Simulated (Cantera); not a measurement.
Feed: 1 mol Fe2O3, 4.3 mol O2, 3.4 mol N2.

Method: chemical equilibrium by Gibbs-energy minimisation in Cantera with the NASA 1993 tables (ideal gas, pure condensed phases). Candidate condensed phases: Fe, FeO, Fe2O3, Fe3O4; 11 gas species. Rates play no part.

### Question
What condenses at these points (T in K, P in Pa): (1223, 370000); (1223, 29000); (723, 29000); (1723, 13000); (1023, 29000)?

### Answer
```csv
T (K),P in Pa,condensed phases,Fe condensed (%)
1223,370000,Fe2O3,100.0
1223,29000,Fe2O3,100.0
723,29000,Fe2O3,100.0
1723,13000,Fe3O4,100.0
1023,29000,Fe2O3,100.0
```
